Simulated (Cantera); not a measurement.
Feed: 1 mol CH3Cl, 0.14 mol HCl, 1.9 mol H2, a varied amount of Si, at 44.0 mbar.

These are equilibrium values from Cantera (NASA tables, ideal gas, pure condensed phases), not measurements of a reactor. Candidate condensed phases: C, C6H6, C7H8, C8H18, Si, SiC; 109 gas species. The tables' values for SiCl3 are old estimates. The numbers say what is thermodynamically allowed, not how fast it happens.

Stable condensed phases, one row left out:

```
T in K \ n(Si) in mol
         0.11 0.15 0.19 0.24 0.32 0.41 0.53 0.69 0.89  1.1
   3200     A    A    A    A    A    A    A    A    A    A
   3100     B    B    B    A    A    A    A    A    A    A
   3000     B    B    B    B    B    B    B    A    A    A
   2900     B    B    B    B    B    B    B    B    B    A
   2800     B    B    B    B    B    B    B    B    B    B
   2700     B    B    B    B    B    B    B    B    B    B
   2600     B    B    B    B    B    B    B    B    C    C
   2400     B    B    C    C    C    C    C    C    C    D
```

A: gas only; B: C; C: C + SiC; D: SiC.

Problem. Give the row for 2500 K.

Solution. 0.11: C; 0.15: C; 0.19: C; 0.24: C; 0.32: C + SiC; 0.41: C + SiC; 0.53: C + SiC; 0.69: C + SiC; 0.89: C + SiC; 1.1: C + SiC.
